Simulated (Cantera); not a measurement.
## Dilute partial oxidation

An isothermal, constant-pressure homogeneous reactor starts with 0.336 % C2H6, 0.948 % O2, 98.7 % N2, equivalence ratio 1.2, at 1150 K and 0.720 atm.

Cantera simulation using GRI-Mech 3.0 (53 species, 325 reactions); the numbers are that mechanism's predictions, not measurements.

| t (s) | x C2H6 | x O2 | x H2O2 | x CO2 | x O | x CH3 |
|---|---|---|---|---|---|---|
| 0.000300 | 0.00336 | 0.00948 | <1e-12 | 1.90e-12 | 3.64e-10 | 3.87e-7 |
| 0.00110 | 0.00335 | 0.00948 | 7.86e-10 | 2.39e-10 | 4.33e-9 | 1.15e-6 |
| 0.00405 | 0.00315 | 0.00942 | 1.74e-6 | 6.63e-8 | 1.16e-7 | 3.65e-6 |
| 0.0149 | 0.000189 | 0.00645 | 6.57e-7 | 0.000122 | 1.18e-6 | 2.99e-5 |
| 0.0548 | <1e-12 | 7.06e-6 | 2.49e-9 | 0.00404 | 2.11e-6 | 5.10e-12 |
| 0.201 | <1e-12 | 2.34e-8 | 6.92e-11 | 0.00455 | 1.19e-8 | <1e-12 |
| 0.740 | <1e-12 | 1.07e-9 | 4.82e-12 | 0.00465 | 5.69e-10 | <1e-12 |
| 2.72 | <1e-12 | 6.23e-11 | <1e-12 | 0.00469 | 3.23e-11 | <1e-12 |
| 10.0 | <1e-12 | 3.74e-12 | <1e-12 | 0.00471 | 1.89e-12 | <1e-12 |
x: mole fraction; the columns are a selection and need not sum to one.

Equilibrium at this temperature and pressure: C2H6 <1e-12, O2 <1e-12, H2O2 <1e-12, CO2 0.00474, O <1e-12, CH3 <1e-12 (gas phase only).
